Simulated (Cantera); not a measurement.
A perfectly stirred reactor is fed with C₂H₆ : O₂ : N₂ = 0.0025 : 0.0035 : 1 (molar parts), at 53000 Pa; it is held at 1125 K, and followed from long to short residence time.

Detailed kinetics in Cantera: GRI-Mech 3.0 (53 species, 325 reactions).

Q: What does this change do: C2H6 0.0025 to 0.014 parts?

A: 
```
quantity                  before     after
----------------------  --------  --------
x(C₂H₆) at τ = 0.330 s  0.000187   0.00171
x(O₂) at τ = 0.330 s     0.00119  0.000541
x(HCO) at τ = 0.330 s    6.87e-9   1.38e-8
x(N₂O) at τ = 0.330 s    1.49e-9  4.49e-10
x(H₂) at τ = 0.330 s     0.00282    0.0141
x(C₂H₆) at τ = 22.0 ms   0.00126   0.00924
x(O₂) at τ = 22.0 ms     0.00307   0.00276
x(HCO) at τ = 22.0 ms    1.49e-8   2.50e-8
x(N₂O) at τ = 22.0 ms   2.57e-10  3.05e-10
x(H₂) at τ = 22.0 ms     0.00106   0.00406
```
GRI-Mech 3.0 stops at C3 and has no aromatics, soot or wall deposition, so with more carbon than oxygen in the feed, carbon stays in small species such as C2H2 where larger ones or solid carbon would form.

Q: What does this change do: N2 1 to 4.7 parts?

A: 
```csv
quantity,before,after
x(C₂H₆) at τ = 0.330 s,0.000187,5.51e-5
x(O₂) at τ = 0.330 s,0.00119,0.000387
x(HCO) at τ = 0.330 s,6.87e-9,9.57e-10
x(N₂O) at τ = 0.330 s,1.49e-9,8.91e-10
x(H₂) at τ = 0.330 s,0.00282,0.000567
x(C₂H₆) at τ = 22.0 ms,0.00126,0.000371
x(O₂) at τ = 22.0 ms,0.00307,0.000721
x(HCO) at τ = 22.0 ms,1.49e-8,6.80e-10
x(N₂O) at τ = 22.0 ms,2.57e-10,7.52e-11
x(H₂) at τ = 22.0 ms,0.00106,0.000139
```

Q: What does this change do: temperature 1125 to 1575 K?

A: 
```csv
quantity,before,after
x(C₂H₆) at τ = 0.330 s,0.000187,3.99e-6
x(O₂) at τ = 0.330 s,0.00119,9.63e-5
x(HCO) at τ = 0.330 s,6.87e-9,1.07e-9
x(N₂O) at τ = 0.330 s,1.49e-9,5.64e-9
x(H₂) at τ = 0.330 s,0.00282,0.00329
x(C₂H₆) at τ = 22.0 ms,0.00126,1.98e-5
x(O₂) at τ = 22.0 ms,0.00307,0.000331
x(HCO) at τ = 22.0 ms,1.49e-8,1.91e-8
x(N₂O) at τ = 22.0 ms,2.57e-10,1.26e-8
x(H₂) at τ = 22.0 ms,0.00106,0.00346
```
